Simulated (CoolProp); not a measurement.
A simple Rankine cycle with 1-butene: condensing at 319.15 K, boiler at 1.98 MPa, turbine inlet 418.5 K, turbine efficiency 0.8, pump efficiency 0.7, no recuperator. Each further row changes one setting.

The numbers come from the reference Helmholtz-energy equation of state, Lemmon 2005 in CoolProp. It is a short technical equation, of lower accuracy than the large ones.

```csv
case,thermal efficiency (%),net work (kJ/kg),heat in (kJ/kg),turbine exit temperature (K),volume ratio over the turbine
as stated,10.1,49.2,490,375.6,3.85
turbine inlet 438.5 K,___,53.5,536,___,3.77
condensing temperature 311.15 K,___,___,509,369.6,4.75
boiler pressure 1.39 MPa,___,38.7,505,___,2.61
turbine efficiency 0.7,8.7,42.6,490,379.0,3.90
```

**Question.** Complete the blanks.

**Answer.** 
- turbine inlet 438.5 K, thermal efficiency (%): 10.0
- turbine inlet 438.5 K, turbine exit temperature (K): 397.1
- condensing temperature 311.15 K, thermal efficiency (%): 11.3
- condensing temperature 311.15 K, net work (kJ/kg): 57.7
- boiler pressure 1.39 MPa, thermal efficiency (%): 7.7
- boiler pressure 1.39 MPa, turbine exit temperature (K): 389.2
